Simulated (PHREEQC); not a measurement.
PHREEQC input (ion-association model, wateq4f.dat):

```
SOLUTION 1
  temp 20
  units mol/kgw
  pH 7 charge
  Cl 0.11
  Li 0.11
END
```

Output (species under 1e-10 mol/kgw left out):

```
Initial solution 1.

-----------------------------Solution composition------------------------------

	Elements           Molality       Moles

	Cl                1.100e-01   1.100e-01
	Li                1.100e-01   1.100e-01

----------------------------Description of solution----------------------------

                                       pH  =   7.067      Charge balance
                                       pe  =   4.000
                        Activity of water  =   0.996
                 Ionic strength (mol/kgw)  =   1.100e-01
                       Mass of water (kg)  =   1.000e+00
                 Total alkalinity (eq/kg)  =  -6.754e-18
                       Temperature (°C)  =  20.00
                  Electrical balance (eq)  =  -9.160e-14
 Percent error, 100*(Cat-|An|)/(Cat+|An|)  =  -0.00
                               Iterations  =   4
                                  Total H  = 1.110124e+02
                                  Total O  = 5.550622e+01

----------------------------Distribution of species----------------------------

                                               Log       Log       Log    mole V
   Species          Molality    Activity  Molality  Activity     Gamma  cm³/mol

   H+              1.043e-07   8.579e-08    -6.982    -7.067    -0.085      0.00
   OH-             1.043e-07   7.884e-08    -6.982    -7.103    -0.122     (0)
   H2O             5.551e+01   9.963e-01     1.744    -0.002     0.000     18.05
Cl            1.100e-01
   Cl-             1.100e-01   8.347e-02    -0.959    -1.078    -0.120     (0)
Li            1.100e-01
   Li+             1.100e-01   8.707e-02    -0.959    -1.060    -0.102     (0)

------------------------------Saturation indices-------------------------------

  Phase               SI** log IAP   log K(293 K,   1 atm)

  H2(g)           -22.13    -25.26   -3.13  H2
  H2O(g)           -1.64     -0.00    1.64  H2O
  O2(g)           -40.65    -43.50   -2.85  O2

**For a gas, SI = log10(fugacity). Fugacity = pressure * phi / 1 atm.
  For ideal gases, phi = 1.
```

Precipitation was switched off in this run. Species that the database lacks are ignored. Rows of some solids may be left out of the saturation table. The pe isn't typed and stays at its default of 4, so the indices of metals, sulfur and redox gases mean little.
